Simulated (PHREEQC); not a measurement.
Part of a PHREEQC output (ion-association model, phreeqc.dat) (species under 1e-09 mol/kgw left out):

```
Initial solution 1.

-----------------------------Solution composition------------------------------

	Elements           Molality       Moles

	Cl                7.440e-02   7.440e-02
	K                 6.300e-02   6.300e-02
	Mg                5.700e-03   5.700e-03
	Na                6.000e-01   6.000e-01
	S(6)              3.000e-01   3.000e-01

----------------------------Description of solution----------------------------

                                       pH  =   6.866      Charge balance
                                       pe  =   4.000
    Specific Conductance (µS/cm,  60°C)  = 70243
                        Density (g/cm³)  =   1.02176
                               Volume (L)  =   1.02554
                        Activity of water  =   0.984
                 Ionic strength (mol/kgw)  =   7.395e-01
                       Mass of water (kg)  =   1.000e+00
                 Total alkalinity (eq/kg)  =   1.423e-15
                       Temperature (°C)  =  60.00
                  Electrical balance (eq)  =   1.517e-11
 Percent error, 100*(Cat-|An|)/(Cat+|An|)  =   0.00
                               Iterations  =   7
                                  Total H  = 1.110124e+02
                                  Total O  = 5.670622e+01

----------------------------Distribution of species----------------------------

                                               Log       Log       Log    mole V
   Species          Molality    Activity  Molality  Activity     Gamma  cm³/mol

   OH-             1.196e-06   6.976e-07    -5.922    -6.156    -0.234     -2.06
   H+              1.841e-07   1.362e-07    -6.735    -6.866    -0.131      0.00
   H2O             5.551e+01   9.842e-01     1.744    -0.007     0.000     18.32
Cl            7.440e-02
   Cl-             7.440e-02   4.513e-02    -1.128    -1.346    -0.217     19.04
K             6.300e-02
   K+              4.759e-02   2.849e-02    -1.323    -1.545    -0.223     10.46
   KSO4-           1.541e-02   1.009e-02    -1.812    -1.996    -0.184     35.35
Mg            5.700e-03
   MgSO4           4.406e-03   5.224e-03    -2.356    -2.282     0.074      6.72
   Mg+2            1.293e-03   3.407e-04    -2.888    -3.468    -0.579    -21.33
   MgOH+           2.204e-07   1.512e-07    -6.657    -6.820    -0.164     (0)
Na            6.000e-01
   Na+             5.040e-01   3.524e-01    -0.298    -0.453    -0.155      0.57
   NaSO4-          9.605e-02   6.290e-02    -1.018    -1.201    -0.184     20.26
S(6)          3.000e-01
   SO4-2           1.841e-01   2.920e-02    -0.735    -1.535    -0.800     20.36
   NaSO4-          9.605e-02   6.290e-02    -1.018    -1.201    -0.184     20.26
   KSO4-           1.541e-02   1.009e-02    -1.812    -1.996    -0.184     35.35
   MgSO4           4.406e-03   5.224e-03    -2.356    -2.282     0.074      6.72
   HSO4-           1.232e-06   9.105e-07    -5.909    -6.041    -0.131     42.35

------------------------------Saturation indices-------------------------------

  Phase               SI** log IAP   log K(333 K,   1 atm)

  H2(g)           -21.88    -25.02   -3.14  H2
  H2O(g)           -0.72     -0.01    0.71  H2O
  Halite           -3.39     -1.80    1.60  NaCl
  O2(g)           -29.19    -32.25   -3.06  O2
  Sylvite          -3.95     -2.89    1.06  KCl

**For a gas, SI = log10(fugacity). Fugacity = pressure * phi / 1 atm.
  For ideal gases, phi = 1.
```

What share of the Mg does its main species hold, and what mean charge does dissolved Mg carry?

MgSO4 holds 77 % of the Mg; over all its species the charge per Mg is 0.45.

Precipitation was switched off in this run. Ionic strength above about 0.7 mol/kgw puts this run outside the model's range. Away from 25 °C the constants follow the database's enthalpies or fits; those with neither stay at their 25 °C values. Rows of some solids may be left out of the saturation table. The pe isn't typed and stays at its default of 4, so the indices of metals, sulfur and redox gases mean little. Solids whose constants lack an enthalpy keep their 25 °C log K in the table.
